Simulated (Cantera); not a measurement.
Input (Python, Cantera):

```python
import numpy as np
import cantera as ct

gas = ct.Solution("gri30.yaml")


def delay(T, t_max=10):
    gas.TPX = T, 150000, {'C2H4': 1, 'O2': 5.88, 'N2': 22.1}
    reactor = ct.IdealGasConstPressureReactor(gas, clone=False)
    net = ct.ReactorNet([reactor])
    net.rtol, net.atol = 1e-8, 1e-16
    while net.time < t_max:
        t_old, T_old = net.time, reactor.T
        net.step()
        if reactor.T > T + 400:  # ignition: a rise of 400 K
            return t_old + (T + 400 - T_old) / (reactor.T - T_old) * (net.time - t_old)
    return np.nan


taus = []
for T in [1100, 1150, 1200, 1250, 1300, 1350, 1400, 1450, 1500, 1550]:
    taus.append(delay(T))
    print(f"T0 = {T:6g} K   tau = {taus[-1]:.4e} s")
```

Output:

```
T0 =   1100 K   tau = 5.6361e-03 s
T0 =   1150 K   tau = 1.3166e-03 s
T0 =   1200 K   tau = 3.5770e-04 s
T0 =   1250 K   tau = 1.5794e-04 s
T0 =   1300 K   tau = 9.4195e-05 s
T0 =   1350 K   tau = 6.4358e-05 s
T0 =   1400 K   tau = 4.7387e-05 s
T0 =   1450 K   tau = 3.6589e-05 s
T0 =   1500 K   tau = 2.9201e-05 s
T0 =   1550 K   tau = 2.3881e-05 s
```

Detailed kinetics in Cantera: GRI-Mech 3.0 (53 species, 325 reactions). GRI-Mech 3.0 was tuned for natural gas; its chemistry of ethylene as a main component is partial and can be far from experiment. Where the delays flatten at high temperature, the 400 K rule measures the pace of heat release, not the induction time.
